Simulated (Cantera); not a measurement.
Standard-state values (1 bar) from the NASA 1993 polynomials, evaluated with Cantera. Values are per mole of reaction as written; species without (g) are pure solids or liquids, kept so even where they would boil at 1 bar.

MgCO₃ = MgO + CO₂(g), with ΔH° = 116.9 kJ and ΔS° = 174.8 J/K at 300 K.

Q: How far is the shortcut ΔG° ≈ ΔH°(300 K) − T·ΔS°(300 K) from the full temperature-dependent value at 400, 450, 500, 550, 600, 650, 700, 750 K?

A: 
| T (K) | shortcut (kJ) | full (kJ) | difference (kJ) | difference in log10 K |
|---|---|---|---|---|
| 400 | 47.0 | 47.1 | 0.0 | 0.01 |
| 450 | 38.3 | 38.4 | -0.1 | 0.01 |
| 500 | 29.5 | 29.8 | -0.2 | 0.03 |
| 550 | 20.8 | 21.2 | -0.4 | 0.04 |
| 600 | 12.0 | 12.7 | -0.6 | 0.06 |
| 650 | 3.3 | 4.2 | -0.9 | 0.07 |
| 700 | -5.4 | -4.2 | -1.3 | 0.09 |
| 750 | -14.2 | -12.5 | -1.7 | 0.12 |
The shortcut ignores the heat-capacity change of the reaction.
